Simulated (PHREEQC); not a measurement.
Part of a PHREEQC output (ion-association model, phreeqc.dat) (species under 1e-09 mol/kgw left out):

```
Initial solution 1.

-----------------------------Solution composition------------------------------

	Elements           Molality       Moles

	Li                2.200e-01   2.200e-01
	Na                6.400e-05   6.400e-05
	S(6)              1.100e-01   1.100e-01

----------------------------Description of solution----------------------------

                                       pH  =   7.496      Charge balance
                                       pe  =   4.000
    Specific Conductance (µS/cm,   8°C)  = 9126
                        Density (g/cm³)  =   1.01090
                               Volume (L)  =   1.00119
                        Activity of water  =   0.995
                 Ionic strength (mol/kgw)  =   2.882e-01
                       Mass of water (kg)  =   1.000e+00
                 Total alkalinity (eq/kg)  =  -2.780e-16
                       Temperature (°C)  =   7.80
                  Electrical balance (eq)  =   2.088e-10
 Percent error, 100*(Cat-|An|)/(Cat+|An|)  =   0.00
                               Iterations  =   4
                                  Total H  = 1.110124e+02
                                  Total O  = 5.594634e+01

----------------------------Distribution of species----------------------------

                                               Log       Log       Log    mole V
   Species          Molality    Activity  Molality  Activity     Gamma  cm³/mol

   OH-             1.100e-07   7.518e-08    -6.959    -7.124    -0.165     -4.50
   H+              4.053e-08   3.194e-08    -7.392    -7.496    -0.103      0.00
   H2O             5.551e+01   9.947e-01     1.744    -0.002     0.000     18.02
Li            2.200e-01
   Li+             1.991e-01   1.476e-01    -0.701    -0.831    -0.130     -0.45
   LiSO4-          2.094e-02   1.509e-02    -1.679    -1.821    -0.142     (0)
Na            6.400e-05
   Na+             5.787e-05   4.272e-05    -4.238    -4.369    -0.132     -1.93
   NaSO4-          6.127e-06   4.469e-06    -5.213    -5.350    -0.137     18.32
S(6)          1.100e-01
   SO4-2           8.909e-02   2.343e-02    -1.050    -1.630    -0.580     12.77
   LiSO4-          2.094e-02   1.509e-02    -1.679    -1.821    -0.142     (0)
   NaSO4-          6.127e-06   4.469e-06    -5.213    -5.350    -0.137     18.32
   HSO4-           6.946e-08   5.144e-08    -7.158    -7.289    -0.130     39.01

------------------------------Saturation indices-------------------------------

  Phase               SI** log IAP   log K(280 K,   1 atm)

  H2(g)           -23.02    -26.06   -3.05  H2
  H2O(g)           -1.98     -0.00    1.97  H2O
  O2(g)           -43.41    -46.15   -2.74  O2

**For a gas, SI = log10(fugacity). Fugacity = pressure * phi / 1 atm.
  For ideal gases, phi = 1.
```

Task: What share of the Na does its main species hold, and what mean charge does dissolved Na carry?

Result: Na+ holds 90 % of the Na; over all its species the charge per Na is 0.81.

This is a speciation only: nothing precipitates in the calculation. Constants without temperature data keep their 25 °C values here. Rows of some solids may be left out of the saturation table. The pe isn't typed and stays at its default of 4, so the indices of metals, sulfur and redox gases mean little. The printed conductance leaves out ions that have no diffusion coefficient in the database. Solids whose constants lack an enthalpy keep their 25 °C log K in the table.
